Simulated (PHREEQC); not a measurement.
PHREEQC input (ion-association model, phreeqc.dat):

```
SOLUTION 1
  temp 25
  units mol/kgw
  pH 7 charge
  N(5) 0.122
  Cu(2) 0.061
  Cl 0.00081
  Fe(3) 0.00027
END
```

Output (species under 1e-12 mol/kgw left out):

```
Initial solution 1.

-----------------------------Solution composition------------------------------

	Elements           Molality       Moles

	Cl                8.100e-04   8.100e-04
	Cu(2)             6.100e-02   6.100e-02
	Fe(3)             2.700e-04   2.700e-04
	N(5)              1.220e-01   1.220e-01

----------------------------Description of solution----------------------------

                                       pH  =   3.568      Charge balance
                                       pe  =   4.000
    Specific Conductance (µS/cm,  25°C)  = 11291
                        Density (g/cm³)  =   1.00640
                               Volume (L)  =   1.00505
                        Activity of water  =   0.997
                 Ionic strength (mol/kgw)  =   1.840e-01
                       Mass of water (kg)  =   1.000e+00
                 Total alkalinity (eq/kg)  =  -5.400e-04
                       Temperature (°C)  =  25.00
                  Electrical balance (eq)  =   3.337e-13
 Percent error, 100*(Cat-|An|)/(Cat+|An|)  =   0.00
                               Iterations  =   9
                                  Total H  = 1.110131e+02
                                  Total O  = 5.587255e+01

----------------------------Distribution of species----------------------------

                                               Log       Log       Log    mole V
   Species          Molality    Activity  Molality  Activity     Gamma  cm³/mol

   H+              3.378e-04   2.705e-04    -3.471    -3.568    -0.096      0.00
   OH-             5.226e-11   3.729e-11   -10.282   -10.428    -0.147     -3.53
   H2O             5.551e+01   9.969e-01     1.744    -0.001     0.000     18.07
Cl            8.100e-04
   Cl-             7.678e-04   5.541e-04    -3.115    -3.256    -0.142     18.44
   CuCl+           4.211e-05   3.051e-05    -4.376    -4.516    -0.140      1.11
   FeCl+2          1.121e-07   3.437e-08    -6.950    -7.464    -0.513     (0)
   CuCl2           8.703e-09   9.080e-09    -8.060    -8.042     0.018     31.02
   FeCl2+          1.143e-10   8.507e-11    -9.942   -10.070    -0.128     (0)
Cu(2)         6.100e-02
   Cu+2            6.096e-02   2.046e-02    -1.215    -1.689    -0.474    -25.78
   CuCl+           4.211e-05   3.051e-05    -4.376    -4.516    -0.140      1.11
   CuOH+           1.040e-06   7.537e-07    -5.983    -6.123    -0.140     (0)
   Cu2(OH)2+2      7.858e-07   2.486e-07    -6.105    -6.604    -0.500     (0)
   CuCl2           8.703e-09   9.080e-09    -8.060    -8.042     0.018     31.02
   Cu(OH)2         5.562e-09   5.803e-09    -8.255    -8.236     0.018     (0)
Fe(3)         2.700e-04
   FeOH+2          1.593e-04   4.886e-05    -3.798    -4.311    -0.513     (0)
   Fe(OH)2+        7.935e-05   5.961e-05    -4.100    -4.225    -0.124     (0)
   Fe+3            1.516e-05   2.054e-06    -4.819    -5.687    -0.868     (0)
   Fe2(OH)2+4      6.412e-06   6.425e-08    -5.193    -7.192    -1.999     (0)
   Fe3(OH)4+5      1.064e-06   8.002e-10    -5.973    -9.097    -3.124     (0)
   FeCl+2          1.121e-07   3.437e-08    -6.950    -7.464    -0.513     (0)
   Fe(OH)3         2.712e-08   2.830e-08    -7.567    -7.548     0.018     (0)
   FeCl2+          1.143e-10   8.507e-11    -9.942   -10.070    -0.128     (0)
N(5)          1.220e-01
   NO3-            1.220e-01   8.562e-02    -0.914    -1.067    -0.154     29.88

------------------------------Saturation indices-------------------------------

  Phase               SI** log IAP   log K(298 K,   1 atm)

  Fe(OH)3(a)        0.12      5.01    4.89  Fe(OH)3
  Goethite          6.01      5.01   -1.00  FeOOH
  H2(g)           -15.18    -18.29   -3.10  H2
  H2O(g)           -1.50     -0.00    1.50  H2O
  Hematite         14.04     10.03   -4.01  Fe2O3
  O2(g)           -52.92    -55.81   -2.89  O2

**For a gas, SI = log10(fugacity). Fugacity = pressure * phi / 1 atm.
  For ideal gases, phi = 1.
```

This is a speciation only: nothing precipitates in the calculation. The solution is supersaturated, for example in Fe(OH)3(a), Hematite (slow to form), so a real one may precipitate; this is no full list. Rows of some solids may be left out of the saturation table. The pe isn't typed and stays at its default of 4, so the indices of metals, sulfur and redox gases mean little.
